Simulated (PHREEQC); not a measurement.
# Cooling-tower water: speciation

A made-up water analysis in mg/L, 25 °C, pH 6.33, pe 8.9: Na 1140; K 95.8; Ca 198; Mg 33.4; Cl 502; S(6) as SO4 222; Alkalinity as HCO3 822; Cd 1.8; Ba 2.75; Li 0.0887.

Valence states are taken as typed.

Equilibrium calculation in PHREEQC: ion-association model, wateq4f.dat.

No solid was allowed to form.

Q: What charge-balance error does the model give?

A: charge-balance error 34.7 %.

Q: In which forms is Mg present?

A: Mg+2 86 %, MgSO4 7.3 %, MgHCO3+ 6.3 % of the Mg.

The solution is supersaturated, for example in Barite, Otavite, so a real one may precipitate; this is no full list. Species that the database lacks are ignored.
